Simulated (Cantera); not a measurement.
Cantera with NASA thermochemical tables; ideal gases at 1 bar, condensed phases pure. Values are per mole of reaction as written; species without (g) are pure solids or liquids, kept so even where they would boil at 1 bar.

Between 300 and 1948 K, where is each reaction favourable under standard conditions?
- F2(g) + MgCl2 = Cl2(g) + MgF2


- F2(g) + MgCl2 = Cl2(g) + MgF2: ΔG° is -479 kJ at 300 K and -423 kJ at 1948 K; it stays negative (K > 1). ΔH° is -474 kJ and ΔS° -27 J/K at 1948 K.
